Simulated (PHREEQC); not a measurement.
PHREEQC input (ion-association model, phreeqc.dat):

```
SOLUTION 1
  temp 20
  units mmol/kgw
  pH 7 charge
  S(6) 42
  Mg 42
END
```

Output:

```
Initial solution 1.

-----------------------------Solution composition------------------------------

	Elements           Molality       Moles

	Mg                4.200e-02   4.200e-02
	S(6)              4.200e-02   4.200e-02

----------------------------Description of solution----------------------------

                                       pH  =   6.888      Charge balance
                                       pe  =   4.000
    Specific Conductance (µS/cm,  20°C)  = 3967
                        Density (g/cm³)  =   1.00330
                               Volume (L)  =   1.00175
                        Activity of water  =   0.999
                 Ionic strength (mol/kgw)  =   9.551e-02
                       Mass of water (kg)  =   1.000e+00
                 Total alkalinity (eq/kg)  =  -2.493e-16
                       Temperature (°C)  =  20.00
                  Electrical balance (eq)  =  -1.252e-12
 Percent error, 100*(Cat-|An|)/(Cat+|An|)  =  -0.00
                               Iterations  =   6
                                  Total H  = 1.110124e+02
                                  Total O  = 5.567422e+01

----------------------------Distribution of species----------------------------

                                               Log       Log       Log    mole V
   Species          Molality    Activity  Molality  Activity     Gamma  cm³/mol

   H+              1.561e-07   1.293e-07    -6.807    -6.888    -0.082      0.00
   OH-             6.899e-08   5.290e-08    -7.161    -7.277    -0.115     -3.98
   H2O             5.551e+01   9.989e-01     1.744    -0.000     0.000     18.05
H(0)          2.435e-25
   H2              1.217e-25   1.245e-25   -24.915   -24.905     0.010     28.61
Mg            4.200e-02
   Mg+2            2.388e-02   9.898e-03    -1.622    -2.004    -0.382    -20.99
   MgSO4           1.812e-02   1.853e-02    -1.742    -1.732     0.010      5.63
   MgOH+           2.180e-07   1.754e-07    -6.662    -6.756    -0.094     (0)
O(0)          0.000e+00
   O2              0.000e+00   0.000e+00   -44.222   -44.212     0.010     29.98
S(6)          4.200e-02
   SO4-2           2.388e-02   9.102e-03    -1.622    -2.041    -0.419     14.80
   MgSO4           1.812e-02   1.853e-02    -1.742    -1.732     0.010      5.63
   HSO4-           1.309e-07   1.028e-07    -6.883    -6.988    -0.105     40.15

------------------------------Saturation indices-------------------------------

  Phase               SI** log IAP   log K(293 K,   1 atm)

  H2(g)           -21.82    -24.90   -3.09  H2
  H2O(g)           -1.63     -0.00    1.63  H2O
  O2(g)           -41.36    -44.21   -2.85  O2

**For a gas, SI = log10(fugacity). Fugacity = pressure * phi / 1 atm.
  For ideal gases, phi = 1.
```

Precipitation was switched off in this run. Rows of some solids may be left out of the saturation table. The pe isn't typed and stays at its default of 4, so the indices of metals, sulfur and redox gases mean little.
